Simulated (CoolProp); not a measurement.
A single-stage vapour-compression cycle with the fluid: evaporating at 323.15 K (dew point), condensing at 345.15 K (bubble point), superheat 0 K, subcooling 0 K, compressor efficiency 0.75, no pressure losses. The same conditions are run with several fluids, on thermodynamics alone (safety and materials aside).

Values from CoolProp's reference Helmholtz-energy equation of state of each fluid (R1234ze(E): Thol 2016; R407C: Lemmon 2003; R365MFC: Lemmon 2016; cyclopropane: Polt 1992; R142b: Lemmon 2006; R123: Younglove 1994). The equations of Platzer and Polt are older, rougher fits. Blends and air are pseudo-pure fits.

### Question
Rank R1234ze(E), R407C, R365MFC, cyclopropane, R142b, R123 by cooling COP, highest first.

### Answer
R123 (9.98), R365MFC (9.83), R142b (9.54), cyclopropane (9.38), R1234ze(E) (8.81), R407C (6.40)

| fluid | pressure ratio | discharge temperature (K) | refrigerating effect (kJ/kg) | volumetric capacity (kJ/m³) |
|---|---|---|---|---|
| R1234ze(E) | 1.69 | 347.3 | 112 | 5970 |
| R407C | 1.79 | 358.7 | 107 | 9710 |
| R365MFC | 1.98 | 345.1 | 151 | 1260 |
| cyclopropane | 1.60 | 353.6 | 305 | 8000 |
| R142b | 1.70 | 348.4 | 152 | 4570 |
| R123 | 1.87 | 346.2 | 137 | 1780 |

The compression ends wet for: R365MFC.
